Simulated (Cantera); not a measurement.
Cantera run:

```python
import numpy as np
import cantera as ct

gas_names = """
    C CF CF2 CF3 CF4 CH CHF3 CH2 CH2F2 CH3 CH3F CH4 C2 C2F2 C2F4 C2H C2HF C2H2,acetylene C2H2,vinylidene
    C2H3,vinyl C2H4 C2H5 C2H6 C3 C3H3,propargyl C3H4,allene C3H4,propyne C3H4,cyclo- C3H5,allyl
    C3H6,propylene C3H6,cyclo- C3H7,n-propyl C3H7,i-propyl C3H8 C4 C4H2 C4H4,1,3-cyclo- C4H6,butadiene
    C4H6,2-butyne C4H6,cyclo- C4H8,1-butene C4H8,cis2-buten C4H8,tr2-butene C4H8,isobutene C4H8,cyclo-
    C4H9,n-butyl C4H9,i-butyl C4H9,s-butyl C4H9,t-butyl C4H10,isobutane C4H10,n-butane C5 C5H6,1,3cyclo-
    C5H8,cyclo- C5H10,1-pentene C5H10,cyclo- C5H11,pentyl C5H11,t-pentyl C5H12,n-pentane C5H12,i-pentane
    CH3C(CH3)2CH3 C6H2 C6H5,phenyl C6H6 C6H10,cyclo- C6H12,1-hexene C6H12,cyclo- C6H13,n-hexyl
    C7H7,benzyl C7H8 C7H14,1-heptene C7H15,n-heptyl C7H16,n-heptane C8H8,styrene C8H10,ethylbenz
    C8H16,1-octene C8H17,n-octyl C8H18,isooctane C8H18,n-octane C9H19,n-nonyl C10H8,naphthale
    C10H21,n-decyl C12H9,o-bipheny C12H10,bipheny F F2 H HF H2 H2F2 H3F3 H4F4 H5F5 H6F6 H7F7
""".split()
cond_names = """
    C(gr) C6H6(L) C7H8(L) C8H18(L),n-octa
""".split()


def load(file, names, dense=False):
    # The tables refer to 1 bar. Condensed volumes are neglected.
    table = {s.name: s for s in ct.Species.list_from_file(file)}
    out = []
    for n in names:
        d = dict(table[n].input_data)
        d["thermo"] = dict(d["thermo"], **{"reference-pressure": 1e5})
        if dense:
            d["equation-of-state"] = {"model": "constant-volume", "density": "1e6 g/cm^3"}
        out.append(ct.Species.from_dict(d))
    return out


gas = ct.Solution(thermo="ideal-gas", species=load("nasa_gas.yaml", gas_names))
cond = {s.name: ct.Solution(thermo="fixed-stoichiometry", species=[s], name=s.name)
        for s in load("nasa_condensed.yaml", cond_names, dense=True)}
atoms = {
    'CF4': {'C': 1, 'F': 4},
    'H2': {'H': 2},
    'CH4': {'C': 1, 'H': 4},
}
top_T = {'C(gr)': 4500}  # K; cautious upper limits of use, not melting points


def equilibrate(T, P, feed):
    n = {}
    for name, mol in feed.items():
        for a, k in atoms[name].items():
            n[a] = n.get(a, 0.0) + k * mol
    gas.TPX = T, P, n
    mass = sum(n.values()) * gas.mean_molecular_weight
    gas.equilibrate("TP")
    valid = [c for c in cond.values() if c.min_temp <= T <= top_T.get(c.name, c.max_temp)]
    mix = ct.Mixture([(gas, mass / gas.mean_molecular_weight)] + [(c, 0.0) for c in valid])
    mix.T, mix.P = T, P
    mix.equilibrate("TP", solver="vcs", rtol=1e-11, max_steps=5000)
    return mix


results = []
feed = {'CF4': 1, 'H2': 3.7, 'CH4': 0.026}  # mol
P = 76000  # Pa
for T in [2050, 2200, 2350, 2500, 2650, 2800, 2950, 3100, 3250]:
    mix = equilibrate(T, P, feed)
    results.append((T, P, feed, dict(zip(mix.species_names, mix.species_moles))))
    x = sorted(zip(gas.X, gas.species_names), reverse=True)
    print(f"T = {T:g} K  P = {P:g} Pa  gas = {mix.phase_moles(0):.4g} mol")
    print("   x: " + "  ".join(f"{s} {v:.3e}" for v, s in x if v > 1e-05))
    print("   condensed (mol): " + ("  ".join(f"{mix.phase(i).name} {mix.phase_moles(i):.4g}"
          for i in range(1, mix.n_phases) if mix.phase_moles(i) > 1e-12) or "none"))
```

Output:

```
T = 2050 K  P = 76000 Pa  gas = 5.756 mol
   x: HF 6.949e-01  H2 3.033e-01  H 1.433e-03  C2H2,acetylene 3.220e-04  CH4 2.607e-05
   condensed (mol): C(gr) 1.022
T = 2200 K  P = 76000 Pa  gas = 5.762 mol
   x: HF 6.942e-01  H2 3.015e-01  H 3.547e-03  C2H2,acetylene 7.725e-04  CH4 1.816e-05
   condensed (mol): C(gr) 1.017
T = 2350 K  P = 76000 Pa  gas = 5.775 mol
   x: HF 6.927e-01  H2 2.978e-01  H 7.807e-03  C2H2,acetylene 1.643e-03  F 2.505e-05  CH4 1.312e-05
   condensed (mol): C(gr) 1.007
T = 2500 K  P = 76000 Pa  gas = 5.797 mol
   x: HF 6.899e-01  H2 2.913e-01  H 1.556e-02  C2H2,acetylene 3.151e-03  F 7.703e-05  C4H2 1.408e-05  C2H 1.209e-05
   condensed (mol): C(gr) 0.9888
T = 2650 K  P = 76000 Pa  gas = 5.836 mol
   x: HF 6.852e-01  H2 2.805e-01  H 2.847e-02  C2H2,acetylene 5.504e-03  F 2.101e-04  C2H 5.412e-05  C4H2 4.482e-05  CH3 1.259e-05  CF 1.059e-05
   condensed (mol): C(gr) 0.9596
T = 2800 K  P = 76000 Pa  gas = 5.897 mol
   x: HF 6.778e-01  H2 2.642e-01  H 4.824e-02  C2H2,acetylene 8.813e-03  F 5.196e-04  C2H 2.031e-04  C4H2 1.224e-04  C3 4.155e-05  CF 3.843e-05  C2H2,vinylidene 1.692e-05  CH3 1.586e-05
   condensed (mol): C(gr) 0.9151
T = 2950 K  P = 76000 Pa  gas = 5.988 mol
   x: HF 6.667e-01  H2 2.415e-01  H 7.615e-02  C2H2,acetylene 1.296e-02  F 1.187e-03  C2H 6.529e-04  C4H2 2.901e-04  C3 2.387e-04  CF 1.235e-04  C 4.111e-05  C2H2,vinylidene 3.634e-05  C2 2.400e-05  C2HF 2.153e-05  CH3 1.847e-05  CH2 1.342e-05
   condensed (mol): C(gr) 0.849
T = 3100 K  P = 76000 Pa  gas = 6.119 mol
   x: HF 6.507e-01  H2 2.124e-01  H 1.124e-01  C2H2,acetylene 1.749e-02  F 2.540e-03  C2H 1.827e-03  C3 1.150e-03  C4H2 6.014e-04  CF 3.590e-04  C 1.674e-04  C2 1.192e-04  C2H2,vinylidene 6.891e-05  C2HF 4.579e-05  C5 2.822e-05  CH 2.576e-05  CH2 2.466e-05  C6H2 2.199e-05  CH3 1.972e-05  CF2 1.839e-05
   condensed (mol): C(gr) 0.7452
T = 3250 K  P = 76000 Pa  gas = 6.314 mol
   x: HF 6.272e-01  H2 1.777e-01  H 1.552e-01  C2H2,acetylene 2.157e-02  F 5.154e-03  C3 4.766e-03  C2H 4.496e-03  C4H2 1.093e-03  CF 9.593e-04  C 5.981e-04  C2 5.086e-04  C5 1.754e-04  C2H2,vinylidene 1.155e-04  C2HF 8.938e-05  CH 6.753e-05  C6H2 5.911e-05  CH2 4.021e-05  CF2 3.902e-05  C4 3.125e-05  CH3 1.906e-05
   condensed (mol): C(gr) 0.5504
```

Cantera equilibrium calculation (NASA polynomials, part measured and part estimated; ideal gas, pure solids and liquids).
